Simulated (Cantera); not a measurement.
Source: NASA polynomial tables (part measured, part estimated), evaluated in Cantera. Values are per mole of reaction as written; species without (g) are pure solids or liquids, kept so even where they would boil at 1 bar. NbO: taken at fixed stoichiometry.

Question: Between 548 and 648 K, where is each reaction favourable under standard conditions?
- 2 NbO2 + 2 NO(g) = Nb2O5 + N2O(g)
- 6 NO(g) + 4 NbO = 2 Nb2O5 + 3 N2(g)

Answer: 
- 2 NbO2 + 2 NO(g) = Nb2O5 + N2O(g): ΔG° is -316 kJ at 548 K and -298 kJ at 648 K; it stays negative (K > 1). ΔH° is -410 kJ and ΔS° -173 J/K at 648 K.
- 6 NO(g) + 4 NbO = 2 Nb2O5 + 3 N2(g): ΔG° is -2341 kJ at 548 K and -2283 kJ at 648 K; it stays negative (K > 1). ΔH° is -2659 kJ and ΔS° -580 J/K at 648 K.
